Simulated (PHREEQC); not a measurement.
## Acid mine or pickling water: an equilibrium model

A made-up water analysis in mg/L, 25 °C, pH 2.96, pe 9.2: Na 40.2; K 0.0296; Ca 45.1; Mg 21.6; Cl 55.1; S(6) as SO4 307; Zn 0.856; Ba 1.91; B 0.0536.

Na is adjusted to close the charge balance.
Valence states are taken as typed.

Computed with PHREEQC (ion-association model, wateq4f.dat).

Each row changes one thing in this solution. This is a speciation only: nothing precipitates in the calculation.

| case | ionic strength (mol/kgw) | SO4-2 (mol/kgw) | Ca+2 (mol/kgw) | Mg+2 (mol/kgw) | CaSO4 (mol/kgw) | HSO4- (mol/kgw) | SI of Gypsum (CaSO4:2H2O) | SI of Barite (BaSO4) |
|---|---|---|---|---|---|---|---|---|
| as made | 0.0112 | 0.00258 | 0.000921 | 0.000705 | 0.000204 | 0.000200 | -1.41 | +1.97 |
| Zn from 0.856 to 2.57 mg/L | 0.0112 | 0.00258 | 0.000921 | 0.000705 | 0.000203 | 0.000200 | -1.41 | +1.97 |
| Ca from 45.1 to 22.6 mg/L | 0.0109 | 0.00266 | … | 0.000699 | 0.000105 | 0.000207 | -1.70 | +1.98 |
| all concentrations times 3 at the same typed pH | 0.0309 | 0.00710 | 0.00241 | … | 0.000952 | 0.000469 | -0.74 | +2.59 |

Question: What belongs in the gaps?

Answer: 
- Ca from 45.1 to 22.6 mg/L, Ca+2 (mol/kgw): 0.000458
- all concentrations times 3 at the same typed pH, Mg+2 (mol/kgw): 0.00181

Species that the database lacks are ignored. Some of these states are supersaturated (in Barite, for instance).
